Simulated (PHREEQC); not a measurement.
Part of a PHREEQC output (ion-association model, phreeqc.dat) (species under 1e-09 mol/kgw left out):

```
Initial solution 1.

-----------------------------Solution composition------------------------------

	Elements           Molality       Moles

	Ca                3.743e-03   3.743e-03
	Cl                3.526e-02   3.526e-02
	K                 6.624e-03   6.624e-03
	Mg                1.185e-03   1.185e-03
	N(5)              4.354e-05   4.354e-05
	Na                1.283e-01   1.283e-01
	S(6)              5.663e-02   5.663e-02

----------------------------Description of solution----------------------------

                                       pH  =   3.780
                                       pe  =  12.700
    Specific Conductance (µS/cm,  25°C)  = 12300
                        Density (g/cm³)  =   1.00563
                               Volume (L)  =   1.00443
                        Activity of water  =   0.996
                 Ionic strength (mol/kgw)  =   1.813e-01
                       Mass of water (kg)  =   1.000e+00
                 Total alkalinity (eq/kg)  =  -5.045e-04
                       Temperature (°C)  =  25.00
                  Electrical balance (eq)  =  -3.259e-03
 Percent error, 100*(Cat-|An|)/(Cat+|An|)  =  -1.22
                               Iterations  =   6
                                  Total H  = 1.110129e+02
                                  Total O  = 5.573286e+01

----------------------------Distribution of species----------------------------

                                               Log       Log       Log    mole V
   Species          Molality    Activity  Molality  Activity     Gamma  cm³/mol

   H+              2.071e-04   1.660e-04    -3.684    -3.780    -0.096      0.00
   H2O             5.551e+01   9.962e-01     1.744    -0.002     0.000     18.07
Ca            3.743e-03
   Ca+2            2.110e-03   6.966e-04    -2.676    -3.157    -0.481    -17.24
   CaSO4           1.630e-03   1.700e-03    -2.788    -2.770     0.018      7.50
   CaHSO4+         2.470e-06   1.854e-06    -5.607    -5.732    -0.125     (0)
Cl            3.526e-02
   Cl-             3.526e-02   2.549e-02    -1.453    -1.594    -0.141     18.44
K             6.624e-03
   K+              6.065e-03   4.362e-03    -2.217    -2.360    -0.143      9.33
   KSO4-           5.592e-04   4.206e-04    -3.252    -3.376    -0.124     34.48
Mg            1.185e-03
   MgSO4           6.159e-04   6.421e-04    -3.211    -3.192     0.018      5.84
   Mg+2            5.687e-04   1.996e-04    -3.245    -3.700    -0.455    -20.95
N(5)          4.354e-05
   NO3-            4.354e-05   3.062e-05    -4.361    -4.514    -0.153     29.88
Na            1.283e-01
   Na+             1.201e-01   9.036e-02    -0.921    -1.044    -0.123     -0.96
   NaSO4-          8.262e-03   6.214e-03    -2.083    -2.207    -0.124     17.35
S(6)          5.663e-02
   SO4-2           4.526e-02   1.372e-02    -1.344    -1.863    -0.518     16.00
   NaSO4-          8.262e-03   6.214e-03    -2.083    -2.207    -0.124     17.35
   CaSO4           1.630e-03   1.700e-03    -2.788    -2.770     0.018      7.50
   MgSO4           6.159e-04   6.421e-04    -3.211    -3.192     0.018      5.84
   KSO4-           5.592e-04   4.206e-04    -3.252    -3.376    -0.124     34.48
   HSO4-           2.949e-04   2.214e-04    -3.530    -3.655    -0.125     40.63
   CaHSO4+         2.470e-06   1.854e-06    -5.607    -5.732    -0.125     (0)

------------------------------Saturation indices-------------------------------

  Phase               SI** log IAP   log K(298 K,   1 atm)

  Gypsum           -0.44     -5.02   -4.58  CaSO4:2H2O
  H2(g)           -33.01    -36.11   -3.10  H2
  H2O(g)           -1.50     -0.00    1.50  H2O
  Halite           -4.21     -2.64    1.57  NaCl
  O2(g)           -17.27    -20.16   -2.89  O2
  Sylvite          -4.85     -3.95    0.90  KCl

**For a gas, SI = log10(fugacity). Fugacity = pressure * phi / 1 atm.
  For ideal gases, phi = 1.
```

What share of the Na does its main species hold, and what mean charge does dissolved Na carry?

Na+ holds 94 % of the Na; over all its species the charge per Na is 0.87.

Precipitation was switched off in this run. Species that the database lacks are ignored. Rows of some solids may be left out of the saturation table.
